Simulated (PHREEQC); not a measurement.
0.056 g of hydrous ferric oxide (600 m²/g; 0.2 weak and 0.005 strong sites per Fe, Dzombak-Morel constants, diffuse double layer) in 1 kg of water with 0.05 mol/kgw of an inert sodium salt and 0.0083 mmol/kgw Ag2SO4 and 0.13 mmol/kgw CuSO4, at 25 °C; the pH is set by adding NaOH or the inert anion's acid. Oxygen alone is held at its pressure in air (log pO2 = -0.68). The system is closed to CO2. No solid was allowed to form.

Equilibrium calculation in PHREEQC: ion-association model, wateq4f.dat.

| pH | S sorbed (%) | Ag sorbed (%) | Cu sorbed (%) | surface charge σ (C/m²) | surface potential ψ (mV) |
|---|---|---|---|---|---|
| 4 | 31.4 | 0.0 | 0.5 | 0.105 | 107 |
| 4.67 | ? | 0.0 | 3.5 | 0.097 | 104 |
| 5.33 | 21.1 | 0.0 | 19.9 | 0.088 | 99 |
| 6 | 17.1 | 0.0 | 51.2 | 0.092 | ? |
| 6.67 | 15.6 | 0.1 | 64.6 | 0.105 | 107 |
| 7.33 | 10.3 | 0.2 | 62.9 | 0.098 | 104 |
| 8 | 2.2 | 1.1 | 53.5 | 0.063 | 82 |
| 8.67 | ? | 4.9 | 47.8 | 0.029 | 49 |
| 9.33 | 0.0 | 16.8 | 44.1 | 0.006 | 12 |
| 10 | 0.0 | 42.5 | 40.1 | -0.013 | -25 |
| 10.67 | 0.0 | 73.4 | 35.0 | -0.040 | -61 |
| 11.33 | 0.0 | 90.4 | 28.4 | -0.084 | -95 |
| 12 | 0.0 | 94.2 | 17.6 | -0.168 | -125 |

Task: Some entries are withheld; supply them.

Result: 
- 4.67, S sorbed (%): 27.7
- 6, surface potential ψ (mV): 101
- 8.67, S sorbed (%): 0.2

Along this series the solution becomes supersaturated in solids that the run did not let form, among them Tenorite, Brochantite, Antlerite. Species that the database lacks are ignored. The database's constant for dissolved Cu(OH)2 is higher than later reviews accept.
